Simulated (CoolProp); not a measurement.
The fluid at 337.42 K and 3.58 MPa expands adiabatically to 1.01 MPa with isentropic efficiency 0.7. The same conditions are run with several fluids, on thermodynamics alone (safety and materials aside).

The numbers come from the reference Helmholtz-energy equation of state of each fluid (CH2F2 (R32): Tillner-Roth 1997; ethylene: Smukala 2000; CH3F (R41): Lemmon 2006; methane: Setzmann 1991; CHF3 (R23): Penoncello 2003) in CoolProp.

| fluid | work (kJ/kg) | final temperature (K) | final phase | final density (kg/m³) |
|---|---|---|---|---|
| CH2F2 (R32) | 29.6 | 280.1 | two-phase, vapour fraction 0.924 | 29.7 |
| ethylene | 68.1 | 274.4 | gas | 13.5 |
| CH3F (R41) | 50.9 | 264.4 | gas | 18.1 |
| methane | 129 | 272.7 | gas | 7.32 |
| CHF3 (R23) | 26.5 | 279.2 | gas | 34.0 |
